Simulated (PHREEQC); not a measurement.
PHREEQC input (ion-association model, wateq4f.dat):

```
SOLUTION_MASTER_SPECIES
  Tma  Tma+  0  Tma  74.145  # tetramethylammonium, taken as a free cation
SOLUTION_SPECIES
  Tma+ = Tma+
    -log_k 0
    -gamma 4.0 0
SOLUTION 1
  temp 32
  units mol/kgw
  pH 7 charge
  F 0.180079
  Tma 7.9e-05
END
```

Output (species under 1e-08 mol/kgw left out):

```
Initial solution 1.

-----------------------------Solution composition------------------------------

	Elements           Molality       Moles

	F                 1.801e-01   1.801e-01
	Tma               7.900e-05   7.900e-05

----------------------------Description of solution----------------------------

                                       pH  =   2.004      Charge balance
                                       pe  =   4.000
                        Activity of water  =   0.997
                 Ionic strength (mol/kgw)  =   1.098e-02
                       Mass of water (kg)  =   1.000e+00
                 Total alkalinity (eq/kg)  =  -1.800e-01
                       Temperature (°C)  =  32.00
                  Electrical balance (eq)  =  -6.130e-12
 Percent error, 100*(Cat-|An|)/(Cat+|An|)  =  -0.00
                               Iterations  =   9
                                  Total H  = 1.111924e+02
                                  Total O  = 5.550622e+01

----------------------------Distribution of species----------------------------

                                               Log       Log       Log    mole V
   Species          Molality    Activity  Molality  Activity     Gamma  cm³/mol

   H+              1.090e-02   9.912e-03    -1.963    -2.004    -0.041      0.00
   H2O             5.551e+01   9.973e-01     1.744    -0.001     0.000     18.11
F             1.801e-01
   HF              1.135e-01   1.138e-01    -0.945    -0.944     0.001     (0)
   H2F2            2.607e-02   2.614e-02    -1.584    -1.583     0.001     (0)
   F-              7.529e-03   6.737e-03    -2.123    -2.172    -0.048     (0)
   HF2-            3.450e-03   3.087e-03    -2.462    -2.510    -0.048     (0)
Tma           7.900e-05
   Tma+            7.900e-05   7.081e-05    -4.102    -4.150    -0.048     (0)

------------------------------Saturation indices-------------------------------

  Phase               SI** log IAP   log K(305 K,   1 atm)

  H2(g)           -12.01    -15.19   -3.18  H2
  H2O(g)           -1.33     -0.00    1.33  H2O
  O2(g)           -56.86    -59.80   -2.94  O2

**For a gas, SI = log10(fugacity). Fugacity = pressure * phi / 1 atm.
  For ideal gases, phi = 1.
```

This is a speciation only: nothing precipitates in the calculation. Complexes and solids missing from the database can't appear. (CH3)4N+ isn't in the database: it is added as a free cation with an ion size of 4 Å. wateq4f.dat counts part of the HF as a dimer, H2F2, which phreeqc.dat doesn't know; its constant is uncertain. Rows of some solids may be left out of the saturation table. The pe isn't typed and stays at its default of 4, so the indices of metals, sulfur and redox gases mean little. Solids whose constants lack an enthalpy keep their 25 °C log K in the table.
